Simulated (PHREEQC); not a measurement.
Part of a PHREEQC output (ion-association model, wateq4f.dat) (species under 1e-09 mol/kgw left out):

```
Initial solution 1.

-----------------------------Solution composition------------------------------

	Elements           Molality       Moles

	Cl                3.400e-01   3.400e-01
	Fe(2)             1.700e-01   1.700e-01
	S(-2)             1.800e-04   1.800e-04

----------------------------Description of solution----------------------------

                                       pH  =   4.585      Charge balance
                                       pe  =   4.000
                        Activity of water  =   0.992
                 Ionic strength (mol/kgw)  =   4.771e-01
                       Mass of water (kg)  =   1.000e+00
                 Total alkalinity (eq/kg)  =   6.240e-15
                       Temperature (°C)  =  25.00
                  Electrical balance (eq)  =   8.868e-16
 Percent error, 100*(Cat-|An|)/(Cat+|An|)  =   0.00
                               Iterations  =  10
                                  Total H  = 1.110128e+02
                                  Total O  = 5.550622e+01

----------------------------Distribution of species----------------------------

                                               Log       Log       Log    mole V
   Species          Molality    Activity  Molality  Activity     Gamma  cm³/mol

   H+              3.397e-05   2.602e-05    -4.469    -4.585    -0.116      0.00
   H2O             5.551e+01   9.916e-01     1.744    -0.004     0.000     18.07
Cl            3.400e-01
   Cl-             3.236e-01   2.093e-01    -0.490    -0.679    -0.189     (0)
   FeCl+           1.642e-02   1.123e-02    -1.785    -1.950    -0.165     (0)
Fe(2)         1.700e-01
   Fe+2            1.536e-01   3.886e-02    -0.814    -1.410    -0.597     (0)
   FeCl+           1.642e-02   1.123e-02    -1.785    -1.950    -0.165     (0)
   Fe(HS)2         1.608e-05   1.794e-05    -4.794    -4.746     0.048     (0)
   FeOH+           6.848e-07   4.683e-07    -6.164    -6.329    -0.165     (0)
   Fe(HS)3-        1.920e-09   1.406e-09    -8.717    -8.852    -0.135     (0)
S(-2)         1.800e-04
   H2S             1.467e-04   1.637e-04    -3.834    -3.786     0.048     (0)
   Fe(HS)2         1.608e-05   1.794e-05    -4.794    -4.746     0.048     (0)
   HS-             1.131e-06   7.197e-07    -5.946    -6.143    -0.196     (0)
   Fe(HS)3-        1.920e-09   1.406e-09    -8.717    -8.852    -0.135     (0)

------------------------------Saturation indices-------------------------------

  Phase               SI** log IAP   log K(298 K,   1 atm)

  FeS(ppt)          0.95     -2.97   -3.92  FeS
  H2(g)           -17.17    -20.32   -3.15  H2
  H2O(g)           -1.51     -0.00    1.51  H2O
  H2S(g)           -2.79     -3.79   -1.00  H2S
  Mackinawite       1.68     -2.97   -4.65  FeS
  O2(g)           -48.86    -51.75   -2.89  O2
  Pyrite           21.95      3.47  -18.48  FeS2
  Sulfur            8.55     -6.48  -15.03  S

**For a gas, SI = log10(fugacity). Fugacity = pressure * phi / 1 atm.
  For ideal gases, phi = 1.
```

What share of the S does its main species hold, and what mean charge does dissolved S carry?

H2S holds 82 % of the S; over all its species the charge per S is -0.01.

Precipitation was switched off in this run. Saturation is exceeded, for instance for Mackinawite, FeS(ppt); the values hold only as long as no solid forms. The polysulfide entries of wateq4f.dat were taken out for this run. Rows of some solids may be left out of the saturation table. The pe isn't typed and stays at its default of 4, so the indices of metals, sulfur and redox gases mean little.
